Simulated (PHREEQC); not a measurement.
Part of a PHREEQC output (ion-association model, phreeqc.dat) (species under 1e-09 mol/kgw left out):

```
Initial solution 1.

-----------------------------Solution composition------------------------------

	Elements           Molality       Moles

	Li                1.020e-01   1.020e-01
	S(6)              6.110e-01   6.110e-01

----------------------------Description of solution----------------------------

                                       pH  =   0.401      Charge balance
                                       pe  =   4.000
    Specific Conductance (µS/cm,  65°C)  = 303888
                        Density (g/cm³)  =   1.01490
                               Volume (L)  =   1.04496
                        Activity of water  =   0.979
                 Ionic strength (mol/kgw)  =   6.609e-01
                       Mass of water (kg)  =   1.000e+00
                 Total alkalinity (eq/kg)  =  -1.120e+00
                       Temperature (°C)  =  65.00
                  Electrical balance (eq)  =  -2.847e-10
 Percent error, 100*(Cat-|An|)/(Cat+|An|)  =  -0.00
                               Iterations  =  11
                                  Total H  = 1.121324e+02
                                  Total O  = 5.795022e+01

----------------------------Distribution of species----------------------------

                                               Log       Log       Log    mole V
   Species          Molality    Activity  Molality  Activity     Gamma  cm³/mol

   H+              5.358e-01   3.973e-01    -0.271    -0.401    -0.130      0.00
   H2O             5.551e+01   9.788e-01     1.744    -0.009     0.000     18.37
Li            1.020e-01
   Li+             1.001e-01   6.766e-02    -0.999    -1.170    -0.170     -1.30
   LiSO4-          1.868e-03   1.206e-03    -2.729    -2.919    -0.190     (0)
S(6)          6.110e-01
   HSO4-           5.842e-01   4.251e-01    -0.233    -0.371    -0.138     42.36
   SO4-2           2.494e-02   4.084e-03    -1.603    -2.389    -0.786     20.17
   LiSO4-          1.868e-03   1.206e-03    -2.729    -2.919    -0.190     (0)

------------------------------Saturation indices-------------------------------

  Phase               SI** log IAP   log K(338 K,   1 atm)

  H2(g)            -8.97    -12.10   -3.14  H2
  H2O(g)           -0.62     -0.01    0.61  H2O
  O2(g)           -53.73    -56.81   -3.08  O2

**For a gas, SI = log10(fugacity). Fugacity = pressure * phi / 1 atm.
  For ideal gases, phi = 1.
```

Q: What share of the S does its main species hold, and what mean charge does dissolved S carry?

A: HSO4- holds 96 % of the S; over all its species the charge per S is -1.04.

No solid was allowed to form. Species that the database lacks are ignored. Away from 25 °C the constants follow the database's enthalpies or fits; those with neither stay at their 25 °C values. Rows of some solids may be left out of the saturation table. The pe isn't typed and stays at its default of 4, so the indices of metals, sulfur and redox gases mean little. Solids whose constants lack an enthalpy keep their 25 °C log K in the table.
